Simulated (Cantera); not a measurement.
## Stirred combustor or abatement burner

A perfectly stirred reactor is fed with C2H4 : O2 : N2 = 1 : 3.19 : 12 (molar parts), equivalence ratio 0.94, at 8.39 atm; it is adiabatic with a 350 K inlet, and is followed from long to short residence time, starting on the burning branch (τ in s: 0.3, 0.096, 0.03, 0.0096, 0.003, 0.00096, 0.00031, 9.7e-05, 3.1e-05, 9.7e-06).

Cantera simulation using GRI-Mech 3.0 (53 species, 325 reactions); the numbers are that mechanism's predictions, not measurements. GRI-Mech 3.0 was tuned for natural gas; its chemistry of ethylene as a main component is partial and can be far from experiment.

```
τ (s)    T (K)    x C2H4    x O2    x NO2      x NO   x H2O2     x CH3    x CH2
-------  -----  --------  ------  -------  --------  -------  --------  -------
0.30      2410   6.93e-8  0.0131  3.18e-6   0.00446  2.30e-7   1.24e-8  3.73e-9
0.096     2411   2.14e-7  0.0133  2.93e-6   0.00406  2.33e-7   3.85e-8  1.16e-8
0.030     2411   6.68e-7  0.0138  2.39e-6   0.00323  2.40e-7   1.20e-7  3.68e-8
0.0096    2407   1.98e-6  0.0146  1.69e-6   0.00216  2.52e-7   3.55e-7  1.12e-7
0.0030    2395   5.73e-6  0.0158  1.11e-6   0.00127  2.75e-7   1.01e-6  3.35e-7
0.00096   2364   1.49e-5  0.0178  7.67e-7  0.000736  3.26e-7   2.53e-6  9.08e-7
0.00031   2310   3.51e-5  0.0209  5.18e-7  0.000429  4.30e-7   5.83e-6  2.22e-6
9.7e-5    2226   8.29e-5  0.0253  3.17e-7  0.000244  6.19e-7   1.36e-5  5.07e-6
3.1e-5    2114  0.000211  0.0317  1.82e-7  0.000135  9.28e-7   3.39e-5  1.10e-5
9.7e-6    1934  0.000802  0.0450  7.50e-8   4.79e-5  1.59e-6  0.000116  2.61e-5
```
x: mole fraction; the columns are a selection and need not sum to one.
